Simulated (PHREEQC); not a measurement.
Predominance of Fe at 25 °C: total Fe 2e-06 mol/kgw, in an inert sodium salt; pH is set by adding NaOH or an inert acid, and the ionic strength runs from 0.10 to 0.24 mol/kgw over the map. No CO2 enters from the air. The second axis is pe, inside the stability field of water, with full redox equilibrium. Only these solids could form: Goethite, Magnetite.  Each point names the form that holds most of the Fe.

Equilibrium calculation in PHREEQC: ion-association model, wateq4f.dat.

Question: Which form predominates at each of these points? (1) pH 1, pe 0.5 (Eh 0.03 V); (2) pH 8, pe 8 (Eh 0.47 V); (3) pH 11, pe -8.5 (Eh -0.50 V); (4) pH 3, pe 14 (Eh 0.83 V); (5) pH 11, pe -7 (Eh -0.41 V); (6) pH 2, pe 5 (Eh 0.30 V).

Answer: (1) Fe+2; (2) Goethite (solid); (3) Magnetite (solid); (4) Goethite (solid); (5) Magnetite (solid); (6) Fe+2.

Phases and species missing from the database can't appear, and slow reactions may keep a real system off this map.  Solid Fe(OH)2 and iron metal are not in the database.
